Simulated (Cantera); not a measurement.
A Cantera script and what it prints.

```python
import numpy as np
import cantera as ct

gas_names = """
    C CCL CCL2 CCL3 CCL4 CH CHCL CHCL3 CH2 CH2CL2 CH3 CH3CL CH4 C2 C2CL2 C2CL4 C2CL6 C2H C2HCL
    C2H2,acetylene C2H2,vinylidene C2H3,vinyl C2H4 C2H5 C2H6 C3 C3H3,propargyl C3H4,allene C3H4,propyne
    C3H4,cyclo- C3H5,allyl C3H6,propylene C3H6,cyclo- C3H7,n-propyl C3H7,i-propyl C3H8 C4 C4H2
    C4H4,1,3-cyclo- C4H6,butadiene C4H6,2-butyne C4H6,cyclo- C4H8,1-butene C4H8,cis2-buten
    C4H8,tr2-butene C4H8,isobutene C4H8,cyclo- C4H9,n-butyl C4H9,i-butyl C4H9,s-butyl C4H9,t-butyl
    C4H10,isobutane C4H10,n-butane C5 C5H6,1,3cyclo- C5H8,cyclo- C5H10,1-pentene C5H10,cyclo-
    C5H11,pentyl C5H11,t-pentyl C5H12,n-pentane C5H12,i-pentane CH3C(CH3)2CH3 C6H2 C6H5,phenyl C6H6
    C6H10,cyclo- C6H12,1-hexene C6H12,cyclo- C6H13,n-hexyl C7H7,benzyl C7H8 C7H14,1-heptene
    C7H15,n-heptyl C7H16,n-heptane C8H8,styrene C8H10,ethylbenz C8H16,1-octene C8H17,n-octyl
    C8H18,isooctane C8H18,n-octane C9H19,n-nonyl C10H8,naphthale C10H21,n-decyl C12H9,o-bipheny
    C12H10,bipheny CL CL2 H HCL H2 Si SiC SiC2 SiC4H12 SiCL SiCL2 SiCL3 SiCL4 SiH SiHCL3 SiH2 SiH2CL2
    SiH3 SiH3CL SiH4 Si2 Si2C Si3
""".split()
cond_names = """
    C(gr) C6H6(L) C7H8(L) C8H18(L),n-octa Si(cr) Si(L) SiC(b)
""".split()


def load(file, names, dense=False):
    # The tables refer to 1 bar. Condensed volumes are neglected.
    table = {s.name: s for s in ct.Species.list_from_file(file)}
    out = []
    for n in names:
        d = dict(table[n].input_data)
        d["thermo"] = dict(d["thermo"], **{"reference-pressure": 1e5})
        if dense:
            d["equation-of-state"] = {"model": "constant-volume", "density": "1e6 g/cm^3"}
        out.append(ct.Species.from_dict(d))
    return out


gas = ct.Solution(thermo="ideal-gas", species=load("nasa_gas.yaml", gas_names))
cond = {s.name: ct.Solution(thermo="fixed-stoichiometry", species=[s], name=s.name)
        for s in load("nasa_condensed.yaml", cond_names, dense=True)}
atoms = {
    'CCl4': {'C': 1, 'CL': 4},
    'Si': {'Si': 1},
    'H2': {'H': 2},
}
top_T = {'C(gr)': 4500, 'SiC(b)': 3050}  # K; cautious upper limits of use, not melting points


def equilibrate(T, P, feed):
    n = {}
    for name, mol in feed.items():
        for a, k in atoms[name].items():
            n[a] = n.get(a, 0.0) + k * mol
    gas.TPX = T, P, n
    mass = sum(n.values()) * gas.mean_molecular_weight
    gas.equilibrate("TP")
    valid = [c for c in cond.values() if c.min_temp <= T <= top_T.get(c.name, c.max_temp)]
    mix = ct.Mixture([(gas, mass / gas.mean_molecular_weight)] + [(c, 0.0) for c in valid])
    mix.T, mix.P = T, P
    mix.equilibrate("TP", solver="vcs", rtol=1e-11, max_steps=5000)
    return mix


results = []
feed = {'CCl4': 1, 'Si': 0.013, 'H2': 1.6}  # mol
T = 1248.15  # K
P = 4400  # Pa
mix = equilibrate(T, P, feed)
results.append((T, P, feed, dict(zip(mix.species_names, mix.species_moles))))
print(gas.report(threshold=0.0001))
for i in range(1, mix.n_phases):
    print(f"{mix.phase(i).name:16s} {mix.phase_moles(i):12.5e} mol")
```

Result:

```
       temperature   1248.2 K
          pressure   4400 Pa
           density   0.017087 kg/m^3
  mean mol. weight   40.301 kg/kmol
   phase of matter   gas

                          1 kg             1 kmol
                     ---------------   ---------------
          enthalpy       -1.3173e+06        -5.309e+07  J
   internal energy       -1.5749e+06       -6.3468e+07  J
           entropy            6558.7        2.6432e+05  J/K
    Gibbs function       -9.5035e+06         -3.83e+08  J
 heat capacity c_p            831.83             33523  J/K
 heat capacity c_v            625.52             25209  J/K

                      mass frac. Y      mole frac. X     chem. pot. / RT
                     ---------------   ---------------   ---------------
                CL           0.01006          0.011437           -17.586
               CL2           0.17232           0.09795           -35.172
               HCL           0.80243           0.88701           -37.008
             SiCL4           0.01519         0.0036035           -120.43
     [ +105 minor]        1.5689e-06        4.5364e-07

C(gr)             9.99998e-01 mol
Si(cr)            0.00000e+00 mol
SiC(b)            0.00000e+00 mol
```

Cantera equilibrium calculation (NASA polynomials, part measured and part estimated; ideal gas, pure solids and liquids).
